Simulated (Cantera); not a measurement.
Standard-state values (1 bar) from the NASA 1993 polynomials, evaluated with Cantera. Values are per mole of reaction as written; species without (g) are pure solids or liquids, kept so even where they would boil at 1 bar.

Li2O + N2(g) = N2O(g) + 2 Li

| T (K) | ΔH° (kJ) | ΔS° (J/K) | ΔG° (kJ) | log10 K | condensed phases |
|---|---|---|---|---|---|
| 1598 | … | … | … | … | Li2O(s), Li(l) |
| 1698 | 679.0 | 59.3 | 578.3 | -17.79 | Li2O(s), Li(l) |
| 1798 | 677.6 | 58.5 | 572.4 | -16.63 | Li2O(s), Li(l) |
| 1898 | … | … | … | … | Li2O(l), Li(l) |
| 1998 | 616.3 | 25.3 | 565.8 | -14.79 | Li2O(l), Li(l) |

Task: Some entries are withheld; supply them.

Result: 
- 1598, ΔH° (kJ): 680.4
- 1598, ΔS° (J/K): 60.2
- 1598, ΔG° (kJ): 584.3
- 1598, log10 K: -19.10
- 1898, ΔH° (kJ): 617.7
- 1898, ΔS° (J/K): 26.0
- 1898, ΔG° (kJ): 568.3
- 1898, log10 K: -15.64
